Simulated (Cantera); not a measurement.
A Cantera script and what it prints.

```python
import numpy as np
import cantera as ct

gas_names = """
    F FO FO2 F2 F2O FS2F,fluorodisu H HF HOF HO2 HSO3F H2 H2F2 H2O H2O2 H2S H2SO4 H3F3 H4F4 H5F5 H6F6
    H7F7 O OH O2 O3 S SF SF2 SF3 SF4 SF5 SF6 SH SO SOF2 SO2 SO2F2 SO3 S2 S2F2,thiothiony S2O S8
""".split()
cond_names = """
    H2O(s) H2O(L) H2SO4(L) S(cr1) S(cr2) S(L)
""".split()


# ... load() reads the species with a 1 bar reference pressure and builds the phases ...
atoms = {
    'HF': {'H': 1, 'F': 1},
    'SO2': {'S': 1, 'O': 2},
    'O2': {'O': 2},
}
top_T = {}  # K; cautious upper limits of use, not melting points


# ... equilibrate(T, P, feed) seeds the gas with the atoms and calls Mixture.equilibrate('TP', solver="vcs", rtol=1e-11, max_steps=5000) ...
results = []
feed = {'HF': 1, 'SO2': 0.75, 'O2': 0.94}  # mol
P = 10000  # Pa
for T in [2473, 2548, 2623, 2698, 2773, 2848, 2923, 2998, 3073, 3148, 3223]:
    mix = equilibrate(T, P, feed)
    results.append((T, P, feed, dict(zip(mix.species_names, mix.species_moles))))
    x = sorted(zip(gas.X, gas.species_names), reverse=True)
    print(f"T = {T:g} K  P = {P:g} Pa  gas = {mix.phase_moles(0):.4g} mol")
    print("   x: " + "  ".join(f"{s} {v:.3e}" for v, s in x if v > 1e-05))
    print("   condensed (mol): " + ("  ".join(f"{mix.phase(i).name} {mix.phase_moles(i):.4g}"
          for i in range(1, mix.n_phases) if mix.phase_moles(i) > 1e-12) or "none"))
```

Output:

```
T = 2473 K  P = 10000 Pa  gas = 2.739 mol
   x: HF 3.578e-01  O2 3.326e-01  SO2 2.667e-01  O 2.310e-02  F 7.204e-03  SO 6.952e-03  OH 3.379e-03  H2O 1.626e-03  H 4.806e-04  SO3 9.423e-05  H2 4.646e-05  S 4.620e-05
   condensed (mol): none
T = 2548 K  P = 10000 Pa  gas = 2.762 mol
   x: HF 3.528e-01  O2 3.260e-01  SO2 2.608e-01  O 3.300e-02  SO 1.057e-02  F 9.281e-03  OH 4.541e-03  H2O 1.864e-03  H 8.590e-04  S 1.056e-04  SO3 8.004e-05  H2 7.713e-05
   condensed (mol): none
T = 2623 K  P = 10000 Pa  gas = 2.792 mol
   x: HF 3.463e-01  O2 3.176e-01  SO2 2.527e-01  O 4.603e-02  SO 1.558e-02  F 1.181e-02  OH 5.933e-03  H2O 2.081e-03  H 1.474e-03  S 2.296e-04  H2 1.226e-04  SO3 6.769e-05
   condensed (mol): none
T = 2698 K  P = 10000 Pa  gas = 2.833 mol
   x: HF 3.381e-01  O2 3.071e-01  SO2 2.419e-01  O 6.276e-02  SO 2.228e-02  F 1.487e-02  OH 7.540e-03  H 2.436e-03  H2O 2.261e-03  S 4.758e-04  H2 1.866e-04  SO3 5.674e-05
   condensed (mol): none
T = 2773 K  P = 10000 Pa  gas = 2.887 mol
   x: HF 3.279e-01  O2 2.943e-01  SO2 2.279e-01  O 8.368e-02  SO 3.084e-02  F 1.852e-02  OH 9.318e-03  H 3.882e-03  H2O 2.386e-03  S 9.412e-04  H2 2.727e-04  SO3 4.691e-05
   condensed (mol): none
T = 2848 K  P = 10000 Pa  gas = 2.957 mol
   x: HF 3.154e-01  O2 2.790e-01  SO2 2.105e-01  O 1.092e-01  SO 4.128e-02  F 2.282e-02  OH 1.119e-02  H 5.973e-03  H2O 2.443e-03  S 1.778e-03  H2 3.823e-04  SO3 3.803e-05  SH 1.848e-05  SF 1.285e-05  S2 1.261e-05
   condensed (mol): none
T = 2923 K  P = 10000 Pa  gas = 3.046 mol
   x: HF 3.005e-01  O2 2.611e-01  SO2 1.896e-01  O 1.395e-01  SO 5.329e-02  F 2.783e-02  OH 1.306e-02  H 8.887e-03  S 3.208e-03  H2O 2.421e-03  H2 5.146e-04  SH 3.302e-05  SO3 3.005e-05  S2 2.554e-05  SF 1.922e-05
   condensed (mol): none
T = 2998 K  P = 10000 Pa  gas = 3.157 mol
   x: HF 2.831e-01  O2 2.407e-01  O 1.745e-01  SO2 1.657e-01  SO 6.615e-02  F 3.359e-02  OH 1.480e-02  H 1.280e-02  S 5.524e-03  H2O 2.319e-03  H2 6.654e-04  SH 5.561e-05  S2 4.826e-05  SF 2.765e-05  SO3 2.298e-05
   condensed (mol): none
T = 3073 K  P = 10000 Pa  gas = 3.294 mol
   x: HF 2.635e-01  O2 2.181e-01  O 2.135e-01  SO2 1.396e-01  SO 7.870e-02  F 4.012e-02  H 1.787e-02  OH 1.626e-02  S 9.069e-03  H2O 2.143e-03  H2 8.266e-04  SH 8.816e-05  S2 8.469e-05  SF 3.819e-05  SO3 1.689e-05
   condensed (mol): none
T = 3148 K  P = 10000 Pa  gas = 3.457 mol
   x: O 2.557e-01  HF 2.418e-01  O2 1.938e-01  SO2 1.129e-01  SO 8.943e-02  F 4.739e-02  H 2.420e-02  OH 1.731e-02  S 1.418e-02  H2O 1.908e-03  H2 9.874e-04  S2 1.376e-04  SH 1.314e-04  SF 5.053e-05  SO3 1.183e-05
   condensed (mol): none
T = 3223 K  P = 10000 Pa  gas = 3.647 mol
   x: O 2.995e-01  HF 2.188e-01  O2 1.684e-01  SO 9.680e-02  SO2 8.707e-02  F 5.536e-02  H 3.185e-02  S 2.109e-02  OH 1.786e-02  H2O 1.634e-03  H2 1.135e-03  S2 2.063e-04  SH 1.839e-04  SF 6.387e-05  S2O 1.155e-05
   condensed (mol): none
```

Method: chemical equilibrium by Gibbs-energy minimisation in Cantera with the NASA 1993 tables (ideal gas, pure condensed phases).
